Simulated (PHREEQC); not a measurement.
**Alkaline etch or developer**

Make-up at 95 °C: 130 mmol/kgw KOH and 0.64 mmol/kgw K2SiO3. Closed to the air; pH follows from the charge balance.

The numbers come from PHREEQC with the ion-association model, phreeqc.dat.

Task: Give the saturation index SI = log(IAP/K) of Chalcedony (SiO2), SiO2(a) (SiO2), Quartz (SiO2), before anything precipitates. Which could form?

Result: Chalcedony -2.81; SiO2(a) -3.46; Quartz -2.56. All of them are undersaturated. (pH 11.29.)

At this temperature some constants are extrapolated from 25 °C, and those without enthalpy data are left unchanged.

A positive SI says that a solid can form, not how fast.
